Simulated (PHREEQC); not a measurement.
Spent oxide etchant (model solution)

Make-up at 25 °C: 0.02 mol/kgw HF, 0.00074 mol/kgw (NH4)2SiF6 and 0.013 mol/kgw H3BO3. Closed to the air; pH follows from the charge balance.

The numbers come from PHREEQC with the ion-association model, phreeqc.dat.

**Question.** Give the saturation index SI = log(IAP/K) of Quartz (SiO2), Chalcedony (SiO2), before anything precipitates. Which could form?

**Answer.** Quartz +0.20; Chalcedony -0.23. Supersaturated: Quartz. (pH 2.35.)

SiF6-2 is the database's only silicon fluoride. Real BF4- forms and hydrolyses slowly; the run takes it at equilibrium.

A positive SI says that a solid can form, not how fast.
